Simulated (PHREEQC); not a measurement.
# Polishing slurry liquid: an equilibrium model

Solution (25 °C): 0.0076 mol K2CO3, 0.0052 mol Al(NO3)3 and 0.0017 mol CuSO4 per kg of water. Closed to the air; pH follows from the charge balance.

Model: ion-association model, wateq4f.dat, run in PHREEQC.

Problem. Give the saturation index SI = log(IAP/K) of Brochantite (Cu4(OH)6SO4), Cu2(OH)3NO3 (Cu2(OH)3NO3), Chalcanthite (CuSO4:5H2O), Basaluminite (Al4(OH)10SO4), Boehmite (AlOOH), before anything precipitates. Which could form?

Solution. Brochantite +4.29; Cu2(OH)3NO3 +0.25; Chalcanthite -3.81; Basaluminite +16.38; Boehmite +4.97. Supersaturated: Brochantite, Cu2(OH)3NO3, Basaluminite, Boehmite. (pH 6.02.)

A positive SI says that a solid can form, not how fast.
